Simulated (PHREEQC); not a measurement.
PHREEQC input (ion-association model, phreeqc.dat):

```
SOLUTION 1
  temp 20
  units mol/kgw
  pH 7 charge
  Si 0.0586
  F 0.3516
  Na 0.0066
  S(-2) 0.0017
END
```

Output (species under 1e-12 mol/kgw left out):

```
Initial solution 1.

-----------------------------Solution composition------------------------------

	Elements           Molality       Moles

	F                 3.516e-01   3.516e-01
	Na                6.600e-03   6.600e-03
	S(-2)             1.700e-03   1.700e-03
	Si                5.860e-02   5.860e-02

----------------------------Description of solution----------------------------

                                       pH  =   1.061      Charge balance
                                       pe  =   4.000
    Specific Conductance (µS/cm,  20°C)  = 27118
                        Density (g/cm³)  =   1.00420
                               Volume (L)  =   1.00452
                        Activity of water  =   0.997
                 Ionic strength (mol/kgw)  =   1.720e-01
                       Mass of water (kg)  =   1.000e+00
                 Total alkalinity (eq/kg)  =  -3.450e-01
                       Temperature (°C)  =  20.00
                  Electrical balance (eq)  =   2.859e-10
 Percent error, 100*(Cat-|An|)/(Cat+|An|)  =   0.00
                               Iterations  =   9
                                  Total H  = 1.111369e+02
                                  Total O  = 5.551145e+01

----------------------------Distribution of species----------------------------

                                               Log       Log       Log    mole V
   Species          Molality    Activity  Molality  Activity     Gamma  cm³/mol

   H+              1.081e-01   8.698e-02    -0.966    -1.061    -0.094      0.00
   H2O             5.551e+01   9.969e-01     1.744    -0.001     0.000     18.05
F             3.516e-01
   SiF6-2          5.729e-02   1.814e-02    -1.242    -1.741    -0.500     43.61
   HF              7.749e-03   8.063e-03    -2.111    -2.094     0.017     12.26
   F-              9.373e-05   6.757e-05    -4.028    -4.170    -0.142     -1.04
   HF2-            2.656e-06   2.004e-06    -5.576    -5.698    -0.122     22.15
   NaF             1.867e-07   1.943e-07    -6.729    -6.712     0.017      7.06
Na            6.600e-03
   Na+             6.600e-03   4.997e-03    -2.180    -2.301    -0.121     -1.24
   NaF             1.867e-07   1.943e-07    -6.729    -6.712     0.017      7.06
S(-2)         1.700e-03
   H2S             1.700e-03   1.769e-03    -2.770    -2.752     0.017     37.14
   HS-             2.757e-09   1.987e-09    -8.560    -8.702    -0.142     20.69
Si            5.860e-02
   SiF6-2          5.729e-02   1.814e-02    -1.242    -1.741    -0.500     43.61
   H4SiO4          1.308e-03   1.361e-03    -2.883    -2.866     0.017     52.53
   H3SiO4-         2.636e-12   1.928e-12   -11.579   -11.715    -0.136     28.18

------------------------------Saturation indices-------------------------------

  Phase               SI** log IAP   log K(293 K,   1 atm)

  Chalcedony        0.75     -2.86   -3.61  SiO2
  H2(g)           -10.16    -13.25   -3.09  H2
  H2O(g)           -1.63     -0.00    1.63  H2O
  H2S(g)           -1.76     -9.76   -8.00  H2S
  O2(g)           -64.67    -67.53   -2.85  O2
  Quartz            1.19     -2.86   -4.06  SiO2
  SiO2(a)          -0.11     -2.86   -2.75  SiO2
  Sulfur            2.37      7.37    5.00  S

**For a gas, SI = log10(fugacity). Fugacity = pressure * phi / 1 atm.
  For ideal gases, phi = 1.
```

No solid was allowed to form. Examples of supersaturated solids here: Quartz (slow to form), Chalcedony (slow to form). Others may be too. Species that the database lacks are ignored. SiF6-2 is the database's only silicon fluoride. Rows of some solids may be left out of the saturation table. The pe isn't typed and stays at its default of 4, so the indices of metals, sulfur and redox gases mean little. The printed conductance leaves out ions that have no diffusion coefficient in the database.
